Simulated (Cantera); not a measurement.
Input (Python, Cantera) and output of one run.

```python
import numpy as np
import cantera as ct

gas_names = """
    C CH CH2 CH3 CH2OH CH3O CH4 CH3OH CN CO CO2 COOH C2 C2H CHCO,ketyl C2H2,acetylene C2H2,vinylidene
    CH2CO,ketene C2H3,vinyl CH3CN CH3CO,acetyl C2H4 C2H4O,ethylen CH3CHO,ethanal CH3COOH (HCOOH)2 C2H5
    C2H6 CH3OCH3 C2H5OH CCN CNC C2N2 C2O C3 C3H3,propargyl C3H4,allene C3H4,propyne C3H4,cyclo-
    C3H5,allyl C3H6,propylene C3H6,cyclo- C3H6O C3H7,n-propyl C3H7,i-propyl C3H8 C3H8O,1propanol
    C3H8O,2propanol C3O2 C4 C4H2 C4H4,1,3-cyclo- C4H6,butadiene C4H6,2-butyne C4H6,cyclo- C4H8,1-butene
    C4H8,cis2-buten C4H8,tr2-butene C4H8,isobutene C4H8,cyclo- (CH3COOH)2 C4H9,n-butyl C4H9,i-butyl
    C4H9,s-butyl C4H9,t-butyl C4H10,isobutane C4H10,n-butane C4N2 C5 C5H6,1,3cyclo- C5H8,cyclo-
    C5H10,1-pentene C5H10,cyclo- C5H11,pentyl C5H11,t-pentyl C5H12,n-pentane C5H12,i-pentane
    CH3C(CH3)2CH3 C6H2 C6H5,phenyl C6H5O,phenoxy C6H6 C6H5OH,phenol C6H10,cyclo- C6H12,1-hexene
    C6H12,cyclo- C6H13,n-hexyl C7H7,benzyl C7H8 C7H8O,cresol C7H14,1-heptene C7H15,n-heptyl
    C7H16,n-heptane C8H8,styrene C8H10,ethylbenz C8H16,1-octene C8H17,n-octyl C8H18,isooctane
    C8H18,n-octane C9H19,n-nonyl C10H8,naphthale C10H21,n-decyl C12H9,o-bipheny C12H10,bipheny H HCN HCO
    HCCN HNC HNCO HNO HNO2 HNO3 HO2 H2 HCHO,formaldehy HCOOH H2O H2O2 N NCO NH NH2 NH3 NH2OH NO NO2 NO3
    N2 N2H2 N2H4 N2O O OH O2 O3
""".split()
cond_names = """
    C(gr) C6H6(L) C7H8(L) C8H18(L),n-octa H2O(s) H2O(L)
""".split()


def load(file, names, dense=False):
    # The tables refer to 1 bar. Condensed volumes are neglected.
    table = {s.name: s for s in ct.Species.list_from_file(file)}
    out = []
    for n in names:
        d = dict(table[n].input_data)
        d["thermo"] = dict(d["thermo"], **{"reference-pressure": 1e5})
        if dense:
            d["equation-of-state"] = {"model": "constant-volume", "density": "1e6 g/cm^3"}
        out.append(ct.Species.from_dict(d))
    return out


gas = ct.Solution(thermo="ideal-gas", species=load("nasa_gas.yaml", gas_names))
cond = {s.name: ct.Solution(thermo="fixed-stoichiometry", species=[s], name=s.name)
        for s in load("nasa_condensed.yaml", cond_names, dense=True)}
atoms = {
    'C2H4': {'C': 2, 'H': 4},
    'O2': {'O': 2},
    'N2': {'N': 2},
}
top_T = {'C(gr)': 4500}  # K; cautious upper limits of use, not melting points


def equilibrate(T, P, feed):
    n = {}
    for name, mol in feed.items():
        for a, k in atoms[name].items():
            n[a] = n.get(a, 0.0) + k * mol
    gas.TPX = T, P, n
    mass = sum(n.values()) * gas.mean_molecular_weight
    gas.equilibrate("TP")
    valid = [c for c in cond.values() if c.min_temp <= T <= top_T.get(c.name, c.max_temp)]
    mix = ct.Mixture([(gas, mass / gas.mean_molecular_weight)] + [(c, 0.0) for c in valid])
    mix.T, mix.P = T, P
    mix.equilibrate("TP", solver="vcs", rtol=1e-11, max_steps=5000)
    return mix


results = []
T = 623.15  # K
P = 710000  # Pa
for m in [0.54, 0.74, 1, 1.4, 1.9, 2.6, 3.5, 4.8, 6.6, 9]:
    feed = {'C2H4': 1, 'O2': 0.17, 'N2': m}  # mol
    mix = equilibrate(T, P, feed)
    results.append((T, P, feed, dict(zip(mix.species_names, mix.species_moles))))
    x = sorted(zip(gas.X, gas.species_names), reverse=True)
    print(f"T = {T:g} K  P = {P:g} Pa  n(N2) = {m:g} mol  gas = {mix.phase_moles(0):.4g} mol")
    print("   x: " + "  ".join(f"{s} {v:.3e}" for v, s in x if v > 0.0001))
    print("   condensed (mol): " + ("  ".join(f"{mix.phase(i).name} {mix.phase_moles(i):.4g}"
          for i in range(1, mix.n_phases) if mix.phase_moles(i) > 1e-12) or "none"))
```

Output:

```
T = 623.15 K  P = 710000 Pa  n(N2) = 0.54 mol  gas = 1.741 mol
   x: CH4 4.677e-01  N2 3.098e-01  H2O 1.761e-01  H2 3.603e-02  CO2 9.536e-03  NH3 7.656e-04
   condensed (mol): C(gr) 1.169
T = 623.15 K  P = 710000 Pa  n(N2) = 0.74 mol  gas = 1.943 mol
   x: CH4 4.182e-01  N2 3.805e-01  H2O 1.578e-01  H2 3.407e-02  CO2 8.561e-03  NH3 7.803e-04
   condensed (mol): C(gr) 1.171
T = 623.15 K  P = 710000 Pa  n(N2) = 1 mol  gas = 2.205 mol
   x: N2 4.532e-01  CH4 3.675e-01  H2O 1.390e-01  H2 3.194e-02  CO2 7.560e-03  NH3 7.728e-04
   condensed (mol): C(gr) 1.173
T = 623.15 K  P = 710000 Pa  n(N2) = 1.4 mol  gas = 2.608 mol
   x: N2 5.365e-01  CH4 3.095e-01  H2O 1.175e-01  H2 2.931e-02  CO2 6.412e-03  NH3 7.393e-04
   condensed (mol): C(gr) 1.176
T = 623.15 K  P = 710000 Pa  n(N2) = 1.9 mol  gas = 3.111 mol
   x: N2 6.103e-01  CH4 2.583e-01  H2O 9.843e-02  H2 2.678e-02  CO2 5.393e-03  NH3 6.885e-04
   condensed (mol): C(gr) 1.179
T = 623.15 K  P = 710000 Pa  n(N2) = 2.6 mol  gas = 3.816 mol
   x: N2 6.811e-01  CH4 2.095e-01  H2O 8.021e-02  H2 2.411e-02  CO2 4.417e-03  NH3 6.215e-04
   condensed (mol): C(gr) 1.184
T = 623.15 K  P = 710000 Pa  n(N2) = 3.5 mol  gas = 4.72 mol
   x: N2 7.412e-01  CH4 1.682e-01  H2O 6.479e-02  H2 2.161e-02  CO2 3.588e-03  NH3 5.501e-04
   condensed (mol): C(gr) 1.189
T = 623.15 K  P = 710000 Pa  n(N2) = 4.8 mol  gas = 6.027 mol
   x: N2 7.962e-01  CH4 1.307e-01  H2O 5.071e-02  H2 1.905e-02  CO2 2.829e-03  NH3 4.718e-04
   condensed (mol): C(gr) 1.195
T = 623.15 K  P = 710000 Pa  n(N2) = 6.6 mol  gas = 7.835 mol
   x: N2 8.422e-01  CH4 9.955e-02  H2O 3.897e-02  H2 1.662e-02  CO2 2.193e-03  NH3 3.956e-04
   condensed (mol): C(gr) 1.203
T = 623.15 K  P = 710000 Pa  n(N2) = 9 mol  gas = 10.24 mol
   x: N2 8.785e-01  CH4 7.527e-02  H2O 2.977e-02  H2 1.445e-02  CO2 1.693e-03  NH3 3.276e-04
   condensed (mol): C(gr) 1.211
```

These are equilibrium values from Cantera (NASA tables, ideal gas, pure condensed phases), not measurements of a reactor.
